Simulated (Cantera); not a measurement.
A closed system holds: 1 mol CHF₃, 1.4 mol H₂, equilibrated at 2325 °C and 29000 Pa.

Method: chemical equilibrium by Gibbs-energy minimisation in Cantera with the NASA 1993 tables (ideal gas, pure condensed phases). Candidate condensed phases: C, C₆H₆, C₇H₈, C₈H₁₈; 95 gas species. The numbers say what is thermodynamically allowed, not how fast it happens.

Base state: HF 0.872, H₂ 0.103, H 0.0227, C₂H₂ (acetylene) 0.00167, F 0.000512, C₂H 3.21e-5, CF 2.23e-5, C₄H₂ 1.11e-5 (mole fractions); condensed: C(graphite).

What changes in the equilibrium state with this change: 0.013 mol Cl₂ added?


```json
[
 {"species": "HF", "before": "0.872", "after": "0.868"},
 {"species": "H₂", "before": "0.103", "after": "0.1000"},
 {"species": "H", "before": "0.0227", "after": "0.0224"},
 {"species": "HCl", "before": "0", "after": "0.00651"},
 {"species": "Cl", "before": "0", "after": "0.00102"},
 {"species": "C₄H₂", "before": "1.11e-5", "after": "1.07e-5"},
 {"species": "C₂H₂ (acetylene)", "before": "0.00167", "after": "0.00161"},
 {"species": "C(graphite), mol", "before": "0.988", "after": "0.988"}
]
```

What changes in the equilibrium state with this change: temperature from 2325 °C to 1575 °C?


```
species             before     after
----------------  --------  --------
HF                   0.872     0.882
H₂                   0.103     0.117
H                   0.0227  0.000337
C₂H                3.21e-5     <1e-9
CF                 2.23e-5   1.10e-9
C₄H₂               1.11e-5   3.09e-9
F                 0.000512   5.34e-7
C₂H₂ (acetylene)   0.00167   3.02e-5
C(graphite), mol     0.988     1.000
```

What changes in the equilibrium state with this change: temperature from 2325 °C to 2627 °C?


```csv
species,before,after
HF,0.872,0.850
H₂,0.103,0.0812
H,0.0227,0.0608
C₂,6.97e-7,3.55e-5
C₃,7.42e-6,0.000357
"C(graphite), mol",0.988,0.964
```
